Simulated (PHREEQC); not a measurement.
Dissolve 1.4 mol/kgw MgSO4, 0.041 mol/kgw SrCl2 and 0.68 mol/kgw LiCl at 25 °C and 10 atm. Closed to the air; pH follows from the charge balance.

All values are PHREEQC results (Pitzer model, pitzer.dat), not measurements.

The ionic strength comes out as 6.40 mol/kgw. What activity coefficients do Li+, HSO4-, Sr+2, Mg+2, MgOH+ get?

Li+ 1.3, HSO4- 0.56, Sr+2 0.21, Mg+2 0.32, MgOH+ 0.55. Single-ion values are on the MacInnes scale.

Precipitation was switched off in this run. The solution is supersaturated, for example in Celestite, so a real one may precipitate; this is no full list.
